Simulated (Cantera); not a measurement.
Source: NASA polynomial tables (part measured, part estimated), evaluated in Cantera. Values are per mole of reaction as written; species without (g) are pure solids or liquids, kept so even where they would boil at 1 bar. VO: taken at fixed stoichiometry.

Zr + O2(g) ⇌ ZrO2(g)

```json
[
 {"T (K)": "300", "ΔH° (kJ)": "-286.2", "ΔS° (J/K)": "29.7", "ΔG° (kJ)": "-295.1", "log10 K": "51.38", "condensed phases": "Zr(α)"},
 {"T (K)": "700", "ΔH° (kJ)": "…", "ΔS° (J/K)": "…", "ΔG° (kJ)": "…", "log10 K": "…", "condensed phases": "Zr(α)"},
 {"T (K)": "850", "ΔH° (kJ)": "…", "ΔS° (J/K)": "…", "ΔG° (kJ)": "…", "log10 K": "…", "condensed phases": "Zr(α)"},
 {"T (K)": "1000", "ΔH° (kJ)": "-291.2", "ΔS° (J/K)": "21.3", "ΔG° (kJ)": "-312.5", "log10 K": "16.32", "condensed phases": "Zr(α)"},
 {"T (K)": "1150", "ΔH° (kJ)": "-296.7", "ΔS° (J/K)": "16.3", "ΔG° (kJ)": "-315.5", "log10 K": "14.33", "condensed phases": "Zr(β)"},
 {"T (K)": "1300", "ΔH° (kJ)": "…", "ΔS° (J/K)": "…", "ΔG° (kJ)": "…", "log10 K": "…", "condensed phases": "Zr(β)"},
 {"T (K)": "1450", "ΔH° (kJ)": "-299.1", "ΔS° (J/K)": "14.5", "ΔG° (kJ)": "-320.1", "log10 K": "11.53", "condensed phases": "Zr(β)"},
 {"T (K)": "1600", "ΔH° (kJ)": "-300.5", "ΔS° (J/K)": "13.6", "ΔG° (kJ)": "-322.2", "log10 K": "10.52", "condensed phases": "Zr(β)"},
 {"T (K)": "1750", "ΔH° (kJ)": "…", "ΔS° (J/K)": "…", "ΔG° (kJ)": "…", "log10 K": "…", "condensed phases": "Zr(β)"}
]
```

Q: Complete the blanks.

A: 
- 700, ΔH° (kJ): -288.8
- 700, ΔS° (J/K): 24.1
- 700, ΔG° (kJ): -305.6
- 700, log10 K: 22.81
- 850, ΔH° (kJ): -289.9
- 850, ΔS° (J/K): 22.7
- 850, ΔG° (kJ): -309.2
- 850, log10 K: 19.00
- 1300, ΔH° (kJ): -297.9
- 1300, ΔS° (J/K): 15.4
- 1300, ΔG° (kJ): -317.9
- 1300, log10 K: 12.77
- 1750, ΔH° (kJ): -302.1
- 1750, ΔS° (J/K): 12.6
- 1750, ΔG° (kJ): -324.2
- 1750, log10 K: 9.68
